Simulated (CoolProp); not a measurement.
A single-stage vapour-compression cycle with R1234ze(E): evaporating at 290.15 K (dew point), condensing at 351.15 K (bubble point), superheat 2 K, subcooling 2 K, compressor efficiency 0.6, no pressure losses. Each further row changes one setting.

Values from CoolProp's reference Helmholtz-energy equation of state, Thol 2016.

```json
[
 {"case": "as stated", "cooling COP": "1.76", "pressure ratio": "4.95", "discharge temperature (K)": "365.8", "refrigerating effect (kJ/kg)": "87.2", "volumetric capacity (kJ/m³)": "1780"},
 {"case": "evaporating temperature 295.15 K", "cooling COP": "2.03", "pressure ratio": "4.23", "discharge temperature (K)": "364.5", "refrigerating effect (kJ/kg)": "90.4", "volumetric capacity (kJ/m³)": "2150"},
 {"case": "condensing temperature 346.15 K", "cooling COP": "2.06", "pressure ratio": "4.44", "discharge temperature (K)": "360.2", "refrigerating effect (kJ/kg)": "95.4", "volumetric capacity (kJ/m³)": "1940"},
 {"case": "subcooling 7 K", "cooling COP": "1.93", "pressure ratio": "4.95", "discharge temperature (K)": "365.8", "refrigerating effect (kJ/kg)": "95.6", "volumetric capacity (kJ/m³)": "1950"},
 {"case": "superheat 12 K", "cooling COP": "1.84", "pressure ratio": "4.95", "discharge temperature (K)": "375.8", "refrigerating effect (kJ/kg)": "96.6", "volumetric capacity (kJ/m³)": "1880"},
 {"case": "compressor efficiency 0.5", "cooling COP": "1.47", "pressure ratio": "4.95", "discharge temperature (K)": "373.6", "refrigerating effect (kJ/kg)": "87.2", "volumetric capacity (kJ/m³)": "1780"}
]
```
